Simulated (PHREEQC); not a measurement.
0.075 g of hydrous ferric oxide (600 m²/g; 0.2 weak and 0.005 strong sites per Fe, Dzombak-Morel constants, diffuse double layer) in 1 kg of water with 0.01 mol/kgw of an inert sodium salt and 1.9e-05 mol/kgw NaAsO2, at 25 °C; the pH is set by adding NaOH or the inert anion's acid. The system is closed to oxygen. No CO2 enters from the air. Precipitation was switched off in this run.

Base run: PHREEQC, ion-association model, wateq4f.dat. Each further column changes one thing. The table gives surface potential ψ (mV).

```
pH   base  background salt from 0.01 to 0.001 mol/kgw  oxide from 0.075 to 0.38 g/kgw  0.0003 mol/kgw CaCl2 added
---  ----  ------------------------------------------  ------------------------------  --------------------------
3     199                                         230                             202                         198
4     182                                         208                             184                         181
5     150                                         168                             152                         149
5.5   131                                         144                             132                         130
6.5    85                                          92                              86                          85
7.5    33                                          35                              34                          36
8.5   -21                                         -23                             -22                          -7
9     -48                                         -51                             -49                         -16
10    -99                                        -107                            -100                         -20
11   -142                                        -155                            -142                         -22
```

The oxide is taken as insoluble; below pH 4 it would dissolve.
